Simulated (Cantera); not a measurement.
Cantera with NASA thermochemical tables; ideal gases at 1 bar, condensed phases pure. Values are per mole of reaction as written; species without (g) are pure solids or liquids, kept so even where they would boil at 1 bar. VO: taken at fixed stoichiometry.

V₂O₃ ⇌ 2 VO + O(g), with ΔH° = 604.4 kJ and ΔS° = 141.1 J/K at 300 K.

**Question.** How far is the shortcut ΔG° ≈ ΔH°(300 K) − T·ΔS°(300 K) from the full temperature-dependent value at 1525, 1675, 1825, 1975, 2125, 2275, 2425, 2575, 2725 K?

**Answer.** 
| T (K) | shortcut (kJ) | full (kJ) | difference (kJ) | difference in log10 K | condensed phases |
|---|---|---|---|---|---|
| 1525 | 389.3 | 385.5 | 3.7 | -0.13 | V₂O₃(s), VO(s) |
| 1675 | 368.1 | 363.6 | 4.5 | -0.14 | V₂O₃(s), VO(s) |
| 1825 | 347.0 | 341.6 | 5.4 | -0.15 | V₂O₃(s), VO(s) |
| 1975 | 325.8 | 319.5 | 6.3 | -0.17 | V₂O₃(s), VO(s) |
| 2125 | 304.6 | 294.2 | 10.5 | -0.26 | V₂O₃(s), VO(l) |
| 2275 | 283.5 | 264.4 | 19.1 | -0.44 | V₂O₃(s), VO(l) |
| 2425 | 262.3 | 239.2 | 23.1 | -0.50 | V₂O₃(l), VO(l) |
| 2575 | 241.2 | 217.4 | 23.8 | -0.48 | V₂O₃(l), VO(l) |
| 2725 | 220.0 | 195.6 | 24.4 | -0.47 | V₂O₃(l), VO(l) |
The shortcut ignores heat capacities and the phase changes listed.
